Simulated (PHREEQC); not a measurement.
LiOH is added in steps, without added water, to 1 kg of water holding 0.0083 mol NH4HF2, 0.00077 mol H2SiF6 and 0.00018 mol H3BO3, at 25 °C. Oxygen is held at 0.21 atm. CO2 from the air is kept out. No solid was allowed to form.

Base run: PHREEQC, ion-association model, wateq4f.dat. Each further column changes one thing. The table gives pH.

| LiOH added (mol) | base | H2SiF6 left out | NH4HF2 left out | diluted 10-fold with water | solids may form |
|---|---|---|---|---|---|
| 0 | 3.09 | (withheld) | 2.84 | 3.36 | 3.09 |
| 0.004313 | 3.52 | (withheld) | 4.45 | (withheld) | 3.52 |
| 0.007188 | 3.96 | (withheld) | 11.18 | (withheld) | 3.96 |
| 0.0115 | 5.00 | 9.08 | 11.72 | 11.92 | 5.00 |
| 0.01581 | 8.99 | 10.12 | 11.95 | 12.08 | 8.99 |
| 0.01869 | 9.55 | 11.24 | 12.05 | 12.16 | 9.55 |
| 0.023 | 10.96 | 11.73 | 12.17 | 12.25 | 10.96 |

**Question.** What belongs in the gaps?

**Answer.** 
- 0, H2SiF6 left out: 3.24
- 0.004313, H2SiF6 left out: 3.73
- 0.004313, diluted 10-fold with water: 11.29
- 0.007188, H2SiF6 left out: 4.39
- 0.007188, diluted 10-fold with water: 11.66

SiF6-2 is the database's only silicon fluoride. Real BF4- forms and hydrolyses slowly; the run takes it at equilibrium. Solids allowed in the column 'solids may form': SiO2(a).
